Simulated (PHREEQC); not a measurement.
Part of a PHREEQC output (ion-association model, wateq4f.dat) (species under 1e-09 mol/kgw left out):

```
Initial solution 1.

-----------------------------Solution composition------------------------------

	Elements           Molality       Moles

	F                 3.340e-01   3.340e-01
	K                 7.200e-02   7.200e-02
	Na                1.900e-01   1.900e-01

----------------------------Description of solution----------------------------

                                       pH  =   3.795      Charge balance
                                       pe  =   4.000
                        Activity of water  =   0.991
                 Ionic strength (mol/kgw)  =   2.514e-01
                       Mass of water (kg)  =   1.000e+00
                 Total alkalinity (eq/kg)  =  -7.200e-02
                       Temperature (°C)  =  25.00
                  Electrical balance (eq)  =  -8.718e-15
 Percent error, 100*(Cat-|An|)/(Cat+|An|)  =  -0.00
                               Iterations  =   9
                                  Total H  = 1.110844e+02
                                  Total O  = 5.550622e+01

----------------------------Distribution of species----------------------------

                                               Log       Log       Log    mole V
   Species          Molality    Activity  Molality  Activity     Gamma  cm³/mol

   H+              2.030e-04   1.601e-04    -3.692    -3.795    -0.103      0.00
   H2O             5.551e+01   9.906e-01     1.744    -0.004     0.000     18.07
F             3.340e-01
   F-              2.205e-01   1.518e-01    -0.657    -0.819    -0.162     (0)
   HF              3.441e-02   3.646e-02    -1.463    -1.438     0.025     (0)
   HF2-            3.085e-02   2.123e-02    -1.511    -1.673    -0.162     (0)
   NaF             1.082e-02   1.146e-02    -1.966    -1.941     0.025     (0)
   H2F2            3.269e-03   3.464e-03    -2.486    -2.460     0.025     (0)
K             7.200e-02
   K+              7.200e-02   4.999e-02    -1.143    -1.301    -0.158     (0)
Na            1.900e-01
   Na+             1.792e-01   1.312e-01    -0.747    -0.882    -0.135     (0)
   NaF             1.082e-02   1.146e-02    -1.966    -1.941     0.025     (0)

------------------------------Saturation indices-------------------------------

  Phase               SI** log IAP   log K(298 K,   1 atm)

  H2(g)           -15.59    -18.74   -3.15  H2
  H2O(g)           -1.51     -0.00    1.51  H2O
  O2(g)           -52.01    -54.91   -2.89  O2

**For a gas, SI = log10(fugacity). Fugacity = pressure * phi / 1 atm.
  For ideal gases, phi = 1.
```

Problem. What share of the F does its main species hold, and what mean charge does dissolved F carry?

Solution. F- holds 66 % of the F; over all its species the charge per F is -0.75.

This is a speciation only: nothing precipitates in the calculation. Species that the database lacks are ignored. Rows of some solids may be left out of the saturation table. The pe isn't typed and stays at its default of 4, so the indices of metals, sulfur and redox gases mean little.
